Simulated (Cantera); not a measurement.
Cantera with NASA thermochemical tables; ideal gases at 1 bar, condensed phases pure. Values are per mole of reaction as written; species without (g) are pure solids or liquids, kept so even where they would boil at 1 bar. TiO: taken at fixed stoichiometry.

a) 4 Cu + O₂(g) ⇌ 2 Cu₂O
b) C + O₂(g) ⇌ CO₂(g)
c) 2 Ti + O₂(g) ⇌ 2 TiO

**Question.** Order these by ΔG° at 1323 K, most negative first.

**Answer.** c (-833 kJ), b (-396 kJ), a (-145 kJ)
